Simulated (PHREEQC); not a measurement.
HCl is added in steps, without added water, to 1 kg of water holding 1 mmol/kgw NaHS, 40 mmol/kgw NaOH and 0.9 mmol/kgw CdCl2, at 25 °C. The system is closed to oxygen. The system is closed to CO2. The run lets Cd(OH)2, CdOHCl, Greenockite, Halite precipitate or redissolve, and no other solid.

Base run: PHREEQC, ion-association model, wateq4f.dat. Each further column changes one thing. The table gives pH.

```csv
HCl added (mol),base,temperature from 25 to 60 °C,NaHS from 0.001 to 0.0001 mol/kgw,no solid may form
0,12.51,?,12.50,12.51
0.01215,12.35,?,12.33,12.35
0.02227,12.14,?,12.12,12.15
0.03442,11.59,?,11.51,11.64
0.04657,2.20,2.20,2.24,2.26
0.05872,1.78,?,1.80,1.81
0.06885,1.60,1.61,1.61,1.62
0.081,1.46,1.46,1.47,1.47
```

Q: Complete the blanks.

A: 
- 0, temperature from 25 to 60 °C: 11.54
- 0.01215, temperature from 25 to 60 °C: 11.37
- 0.02227, temperature from 25 to 60 °C: 11.17
- 0.03442, temperature from 25 to 60 °C: 10.61
- 0.05872, temperature from 25 to 60 °C: 1.79

The polysulfide entries of wateq4f.dat were taken out for this run. The database's pK near 12.9 for HS-/S-2 is now thought far too low, so its S-2 is overstated. Away from 25 °C the constants follow the database's enthalpies or fits; those with neither stay at their 25 °C values. In at least one series the solution becomes supersaturated in solids that the run did not let form, among them Cd(OH)2, Greenockite.
